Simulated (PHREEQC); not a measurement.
PHREEQC input (ion-association model, phreeqc.dat):

```
SOLUTION 1
  temp 25
  units mol/kgw
  pH 7 charge
  K 0.0239
  Si 2.2e-05
  P 0.0013
END
```

Output:

```
Initial solution 1.

-----------------------------Solution composition------------------------------

	Elements           Molality       Moles

	K                 2.390e-02   2.390e-02
	P                 1.300e-03   1.300e-03
	Si                2.200e-05   2.200e-05

----------------------------Description of solution----------------------------

                                       pH  =  12.236      Charge balance
                                       pe  =   4.000
    Specific Conductance (µS/cm,  25°C)  = 5375
                        Density (g/cm³)  =   0.99832
                               Volume (L)  =   1.00309
                        Activity of water  =   0.999
                 Ionic strength (mol/kgw)  =   2.682e-02
                       Mass of water (kg)  =   1.000e+00
                 Total alkalinity (eq/kg)  =   2.260e-02
                       Temperature (°C)  =  25.00
                  Electrical balance (eq)  =  -9.324e-17
 Percent error, 100*(Cat-|An|)/(Cat+|An|)  =  -0.00
                               Iterations  =  11
                                  Total H  = 1.110334e+02
                                  Total O  = 5.553196e+01

----------------------------Distribution of species----------------------------

                                               Log       Log       Log    mole V
   Species          Molality    Activity  Molality  Activity     Gamma  cm³/mol

   OH-             2.045e-02   1.740e-02    -1.689    -1.760    -0.070     -3.95
   H+              6.618e-13   5.813e-13   -12.179   -12.236    -0.056      0.00
   H2O             5.551e+01   9.992e-01     1.744    -0.000     0.000     18.07
H(0)          4.756e-36
   H2              2.378e-36   2.393e-36   -35.624   -35.621     0.003     28.61
K             2.390e-02
   K+              2.389e-02   2.034e-02    -1.622    -1.692    -0.070      9.12
   KHPO4-          1.173e-05   1.010e-05    -4.931    -4.996    -0.065     38.27
O(0)          1.445e-21
   O2              7.226e-22   7.271e-22   -21.141   -21.138     0.003     30.40
P             1.300e-03
   PO4-3           8.211e-04   1.976e-04    -3.086    -3.704    -0.619    -22.14
   HPO4-2          4.672e-04   2.548e-04    -3.331    -3.594    -0.263      7.21
   KHPO4-          1.173e-05   1.010e-05    -4.931    -4.996    -0.065     38.27
   H2PO4-          2.769e-09   2.386e-09    -8.558    -8.622    -0.065     33.36
   H3PO4           2.029e-19   2.042e-19   -18.693   -18.690     0.003     47.41
Si            2.200e-05
   H3SiO4-         1.857e-05   1.585e-05    -4.731    -4.800    -0.069     28.10
   H2SiO4-2        3.367e-06   1.855e-06    -5.473    -5.732    -0.259     (0)
   H4SiO4          6.212e-08   6.250e-08    -7.207    -7.204     0.003     52.08

------------------------------Saturation indices-------------------------------

  Phase               SI** log IAP   log K(298 K,   1 atm)

  Chalcedony       -3.65     -7.20   -3.55  SiO2
  H2(g)           -32.52    -35.62   -3.10  H2
  H2O(g)           -1.50     -0.00    1.50  H2O
  O2(g)           -18.25    -21.14   -2.89  O2
  Quartz           -3.22     -7.20   -3.98  SiO2
  SiO2(a)          -4.49     -7.20   -2.71  SiO2

**For a gas, SI = log10(fugacity). Fugacity = pressure * phi / 1 atm.
  For ideal gases, phi = 1.
```

Precipitation was switched off in this run. Species that the database lacks are ignored. Rows of some solids may be left out of the saturation table. The pe isn't typed and stays at its default of 4, so the indices of metals, sulfur and redox gases mean little.
